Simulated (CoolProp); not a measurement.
A single-stage vapour-compression cycle with CF3OCH3 (HFE-143m): evaporating at 318.15 K (dew point), condensing at 340.15 K (bubble point), superheat 0 K, subcooling 5 K, compressor efficiency 0.7, no pressure losses. Each further row changes one setting.

Model: reference Helmholtz-energy equation of state, Akasaka 2012, in CoolProp.

```csv
case,cooling COP,pressure ratio,discharge temperature (K),refrigerating effect (kJ/kg),volumetric capacity (kJ/m³)
as stated,8.75,1.69,343.9,131,6340
evaporating temperature 323.15 K,11.8,1.49,343.0,134,7400
condensing temperature 335.15 K,11.8,1.51,338.1,140,6740
subcooling 10 K,9.31,1.69,343.9,140,6740
superheat 10 K,8.86,1.69,353.5,144,6470
compressor efficiency 0.6,7.50,1.69,345.6,131,6340
```
